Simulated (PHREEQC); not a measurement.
Model water analysis in mg/L, 25 °C, pH 6.67, pe 1.1:

```csv
constituent,mg/L
Na,0.0287
K,0.019
Ca,0.00976
Mg,0.00337
Cl,0.00862
S(6) as SO4,0.0699
Alkalinity as HCO3,0.05
Sr,0.00309
Zn,0.00293
Ba,0.00033
Si as SiO2,0.000726
Mn(2),0.00298
```

Na is adjusted to close the charge balance.
Valence states are taken as typed.

Computed with PHREEQC (ion-association model, wateq4f.dat).

```
quantity                    before     after
------------------------  --------  --------
ionic strength (mol/kgw)   3.98e-6   4.44e-6
HCO3- (mol/kgw)            9.86e-7   1.48e-6
CO2 (mol/kgw)              4.73e-7   2.25e-6
ZnOH+ (mol/kgw)           2.27e-10  7.20e-11
CO3-2 (mol/kgw)           2.18e-10  1.04e-10
CaSO4 (mol/kgw)           3.47e-11  3.46e-11
SI of Quartz (SiO2)          -3.94     -3.94
SI of Barite (BaSO4)         -4.80     -4.80
```

**Question.** Name the change that produced these shifts.
A. pH from 6.67 to 6.17 at the same alkalinity
B. temperature from 25 to 30 °C at the same typed pH
C. all concentrations times 4 at the same typed pH
D. K from 0.019 to 0.0095 mg/L

**Answer.** A, pH from 6.67 to 6.17 at the same alkalinity

No solid was allowed to form.
